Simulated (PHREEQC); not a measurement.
Synthetic water in mg/L, 10 °C, pH 6.08, pe 0.4:

| constituent | mg/L |
|---|---|
| Na | 2.41 |
| K | 0.197 |
| Ca | 2.12 |
| Mg | 0.612 |
| Cl | 5.82 |
| S(6) as SO4 | 2.53 |
| Alkalinity as HCO3 | 3.07 |
| Sr | 0.107 |
| Br | 0.00347 |

Na is adjusted to close the charge balance.
Valence states are taken as typed.

Model: ion-association model, wateq4f.dat, run in PHREEQC.

Each row changes one thing in this solution. This is a speciation only: nothing precipitates in the calculation.

```
case                                               CO2 (mol/kgw)  HCO3- (mol/kgw)  CaSO4 (mol/kgw)  MgSO4 (mol/kgw)  CaHCO3+ (mol/kgw)  MgHCO3+ (mol/kgw)  SI of Celestite (SrSO4)  SI of Gypsum (CaSO4:2H2O)
-------------------------------------------------  -------------  ---------------  ---------------  ---------------  -----------------  -----------------  -----------------------  -------------------------
as made                                                 0.000121          5.11e-5          1.99e-7          8.59e-8            2.30e-8            1.32e-8                    -3.94                      -4.35
temperature from 10 to 80 °C at the same typed pH        8.98e-5          5.08e-5          3.40e-7              ___                ___            2.18e-8                    -3.66                      -4.22
all concentrations times 3 at the same typed pH         0.000353         0.000151          1.55e-6          6.71e-7            1.91e-7            1.10e-7                    -3.05                      -3.45
Br from 0.00347 to 0.00173 mg/L                         0.000121          5.11e-5          1.99e-7          8.59e-8            2.30e-8            1.32e-8                    -3.94                      -4.35
pH from 6.08 to 6.38 at the same alkalinity              6.01e-5          5.07e-5          1.99e-7          8.59e-8                ___            1.31e-8                    -3.94                      -4.35
```

Problem. Fill in the missing entries.

Solution. 
- temperature from 10 to 80 °C at the same typed pH, MgSO4 (mol/kgw): 4.03e-7
- temperature from 10 to 80 °C at the same typed pH, CaHCO3+ (mol/kgw): 4.55e-8
- pH from 6.08 to 6.38 at the same alkalinity, CaHCO3+ (mol/kgw): 2.28e-8

Complexes and solids missing from the database can't appear. Away from 25 °C the constants follow the database's enthalpies or fits; those with neither stay at their 25 °C values.
